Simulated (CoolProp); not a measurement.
Vapour-liquid equilibrium of R134a (1) + CF3OCH3 (HFE-143m) (2) at -7.55 °C; x and y are mole fractions of (1).

Computed with CoolProp (multi-fluid Helmholtz-energy mixture model, Tillner-Roth 1994 and Akasaka 2012; pair parameters Bell 2016).

### Question
Give the bubble pressure and the first vapour's composition at x = 0.05, 0.2, 0.35. Is there an azeotrope?

### Answer
x = 0.05: 1.967 bar, y = 0.059; x = 0.2: 2.024 bar, y = 0.226; x = 0.35: 2.073 bar, y = 0.381. No azeotrope shows between x = 0.05 and 0.95.

The pair parameters rest on a limited set of measurements; away from them the model extrapolates.
